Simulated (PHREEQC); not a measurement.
3.1 g of hydrous ferric oxide (600 m²/g; 0.2 weak and 0.005 strong sites per Fe, Dzombak-Morel constants, diffuse double layer) in 1 kg of water with 0.001 mol/kgw of an inert sodium salt and 0.0013 mol ZnCl2, 0.00069 mol NaAsO2 and 1.2e-05 mol PbCl2, at 25 °C; the pH is set by adding NaOH or the inert anion's acid. No oxygen is let in. The system is closed to CO2. Nothing may precipitate in this run.

All values are PHREEQC results (ion-association model, wateq4f.dat), not measurements.

```csv
pH,Zn sorbed (%),As sorbed (%),Pb sorbed (%),surface charge σ (C/m²),surface potential ψ (mV)
3,0.0,99.5,17.8,0.295,202
3.5,0.0,99.8,64.3,0.247,197
4,0.3,99.9,93.2,0.191,186
4.5,2.1,99.9,98.9,0.138,172
5,7.8,99.9,99.7,0.095,155
5.5,15.6,99.9,99.8,0.063,137
6,34.5,99.9,99.9,0.040,119
6.5,69.5,99.9,99.9,0.026,103
7,92.9,99.9,100.0,0.017,84
7.5,99.0,99.9,100.0,0.010,59
8,99.9,99.9,100.0,0.005,32
8.5,100.0,99.9,100.0,0.001,4
9,100.0,99.8,100.0,-0.004,-24
```

The oxide is taken as insoluble; below pH 4 it would dissolve.
